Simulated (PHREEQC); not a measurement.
# Metal-bearing waste water: speciation

Dissolve 0.076 mol/kgw Pb(NO3)2, 0.0005 mol/kgw CuCl2, 0.26 mol/kgw HCl and 0.0052 mol/kgw Na2SO4 at 5 °C. Closed to the air; pH follows from the charge balance.

Computed with PHREEQC (ion-association model, wateq4f.dat).

No solid was allowed to form.

Q: What pH, ionic strength does the model give?

A: pH 0.70; ionic strength 0.383 mol/kgw.

Q: In which forms is N present?

A: NO3- 92 %, PbNO3+ 8.2 % of the N.

The solution is supersaturated, for example in Cotunnite, Anglesite, so a real one may precipitate; this is no full list. Species that the database lacks are ignored. Constants without temperature data keep their 25 °C values here.
